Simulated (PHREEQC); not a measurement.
Consider water at 20 °C with 0.014 mol/kgw NaH2PO4, 0.00087 mol/kgw K2HPO4 and 0.26 mol/kgw NiSO4. Closed to the air; pH follows from the charge balance.

Computed with PHREEQC (ion-association model, wateq4f.dat).

Task: Give the saturation index SI = log(IAP/K) of Ni(OH)2 (Ni(OH)2), Ni3(PO4)2 (Ni3(PO4)2), before anything precipitates. Which could form?

Result: Ni(OH)2 -0.85; Ni3(PO4)2 +5.74. Supersaturated: Ni3(PO4)2. (pH 5.52.)

H3PO4, which wateq4f.dat lacks, is added to it with the constant of phreeqc.dat. The database has no phosphate complexes of Ni.

A positive SI says that a solid can form, not how fast.
